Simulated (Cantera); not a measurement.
What does this Cantera script print?

```python
import numpy as np
import cantera as ct

gas_names = """
    C CCL CCL2 CCL3 CCL4 CH CHCL CHCL3 CH2 CH2CL2 CH3 CH3CL CH4 C2 C2CL2 C2CL4 C2CL6 C2H C2HCL
    C2H2,acetylene C2H2,vinylidene C2H3,vinyl C2H4 C2H5 C2H6 C3 C3H3,propargyl C3H4,allene C3H4,propyne
    C3H4,cyclo- C3H5,allyl C3H6,propylene C3H6,cyclo- C3H7,n-propyl C3H7,i-propyl C3H8 C4 C4H2
    C4H4,1,3-cyclo- C4H6,butadiene C4H6,2-butyne C4H6,cyclo- C4H8,1-butene C4H8,cis2-buten
    C4H8,tr2-butene C4H8,isobutene C4H8,cyclo- C4H9,n-butyl C4H9,i-butyl C4H9,s-butyl C4H9,t-butyl
    C4H10,isobutane C4H10,n-butane C5 C5H6,1,3cyclo- C5H8,cyclo- C5H10,1-pentene C5H10,cyclo-
    C5H11,pentyl C5H11,t-pentyl C5H12,n-pentane C5H12,i-pentane CH3C(CH3)2CH3 C6H2 C6H5,phenyl C6H6
    C6H10,cyclo- C6H12,1-hexene C6H12,cyclo- C6H13,n-hexyl C7H7,benzyl C7H8 C7H14,1-heptene
    C7H15,n-heptyl C7H16,n-heptane C8H8,styrene C8H10,ethylbenz C8H16,1-octene C8H17,n-octyl
    C8H18,isooctane C8H18,n-octane C9H19,n-nonyl C10H8,naphthale C10H21,n-decyl C12H9,o-bipheny
    C12H10,bipheny CL CL2 H HCL H2 Si SiC SiC2 SiC4H12 SiCL SiCL2 SiCL3 SiCL4 SiH SiHCL3 SiH2 SiH2CL2
    SiH3 SiH3CL SiH4 Si2 Si2C Si3
""".split()
cond_names = """
    C(gr) C6H6(L) C7H8(L) C8H18(L),n-octa Si(cr) Si(L) SiC(b)
""".split()


def load(file, names, dense=False):
    # The tables refer to 1 bar. Condensed volumes are neglected.
    table = {s.name: s for s in ct.Species.list_from_file(file)}
    out = []
    for n in names:
        d = dict(table[n].input_data)
        d["thermo"] = dict(d["thermo"], **{"reference-pressure": 1e5})
        if dense:
            d["equation-of-state"] = {"model": "constant-volume", "density": "1e6 g/cm^3"}
        out.append(ct.Species.from_dict(d))
    return out


gas = ct.Solution(thermo="ideal-gas", species=load("nasa_gas.yaml", gas_names))
cond = {s.name: ct.Solution(thermo="fixed-stoichiometry", species=[s], name=s.name)
        for s in load("nasa_condensed.yaml", cond_names, dense=True)}
atoms = {
    'CH3Cl': {'C': 1, 'H': 3, 'CL': 1},
    'H2': {'H': 2},
    'Si': {'Si': 1},
}
top_T = {'C(gr)': 4500, 'SiC(b)': 3050}  # K; cautious upper limits of use, not melting points


def equilibrate(T, P, feed):
    n = {}
    for name, mol in feed.items():
        for a, k in atoms[name].items():
            n[a] = n.get(a, 0.0) + k * mol
    gas.TPX = T, P, n
    mass = sum(n.values()) * gas.mean_molecular_weight
    gas.equilibrate("TP")
    valid = [c for c in cond.values() if c.min_temp <= T <= top_T.get(c.name, c.max_temp)]
    mix = ct.Mixture([(gas, mass / gas.mean_molecular_weight)] + [(c, 0.0) for c in valid])
    mix.T, mix.P = T, P
    mix.equilibrate("TP", solver="vcs", rtol=1e-11, max_steps=5000)
    return mix


results = []
feed = {'CH3Cl': 1, 'H2': 0.3, 'Si': 0.015}  # mol
T = 1950  # K
P = 22  # Pa
mix = equilibrate(T, P, feed)
results.append((T, P, feed, dict(zip(mix.species_names, mix.species_moles))))
x = sorted(zip(gas.X, gas.species_names), reverse=True)
print(f"T = {T:g} K  P = {P:g} Pa  gas = {mix.phase_moles(0):.4g} mol")
print("   x: " + "  ".join(f"{s} {v:.3e}" for v, s in x if v > 1e-06))
print("   condensed (mol): " + ("  ".join(f"{mix.phase(i).name} {mix.phase_moles(i):.4g}"
      for i in range(1, mix.n_phases) if mix.phase_moles(i) > 1e-12) or "none"))
```

Output:

```
T = 1950 K  P = 22 Pa  gas = 2.406 mol
   x: H2 5.320e-01  HCL 3.753e-01  H 5.637e-02  CL 2.981e-02  SiCL2 5.121e-03  Si 8.235e-04  C2H2,acetylene 2.908e-04  SiCL 2.392e-04  SiC2 2.683e-05  SiCL3 1.076e-05  SiH 6.815e-06  Si2C 3.047e-06
   condensed (mol): C(gr) 0.9985
```

These are equilibrium values from Cantera (NASA tables, ideal gas, pure condensed phases), not measurements of a reactor. The tables' values for SiCl, SiCl3 are old estimates; treat these amounts as uncertain.
